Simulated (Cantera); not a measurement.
Feed: 1 mol CH3Cl, 2.2 mol F2, held at 675 °C and 1.30e-5 bar.

Equilibrium computed with Cantera from the NASA thermochemical tables; the gas is ideal and each condensed phase is pure. Candidate condensed phases: C, C6H6, C7H8, C8H18; 118 gas species. Gases not in the tables: C2F6 and larger saturated fluorocarbons. Equilibrium is a limit: real reactors are often held back by kinetics, nucleation or transport.

Base state: HF 0.643, HCl 0.164, CF4 0.135, Cl2 0.0471, Cl 0.0103, CClF3 0.000539 (mole fractions); condensed: C(graphite).

Q: What changes in the equilibrium state with this change: CH3Cl replaced by CHF3?

A: 
```
species             before    after
----------------  --------  -------
F                  2.16e-9    0.544
HF                   0.643    0.228
CF4                  0.135    0.228
HCl                  0.164        0
Cl2                 0.0471        0
Cl                  0.0103        0
F2                   <1e-9  0.00118
CClF3             0.000539        0
C(graphite), mol     0.497        0
```

Q: What changes in the equilibrium state with this change: CH3Cl replaced by CH3F?

A: 
| species | before | after |
|---|---|---|
| HF | 0.643 | 0.833 |
| CF4 | 0.135 | 0.167 |
| HCl | 0.164 | 0 |
| Cl2 | 0.0471 | 0 |
| Cl | 0.0103 | 0 |
| CClF3 | 0.000539 | 0 |
| C(graphite), mol | 0.497 | 0.400 |

Q: What changes in the equilibrium state with this change: F2 from 2.2 to 0.71 mol?

A: 
```json
[
 {"species": "HF", "before": "0.643", "after": "0.524"},
 {"species": "HCl", "before": "0.164", "after": "0.369"},
 {"species": "H2", "before": "<1e-9", "after": "0.107"},
 {"species": "CF4", "before": "0.135", "after": "<1e-9"},
 {"species": "Cl2", "before": "0.0471", "after": "<1e-9"},
 {"species": "Cl", "before": "0.0103", "after": "1.57e-7"},
 {"species": "CClF3", "before": "0.000539", "after": "<1e-9"},
 {"species": "C(graphite), mol", "before": "0.497", "after": "1.00"}
]
```
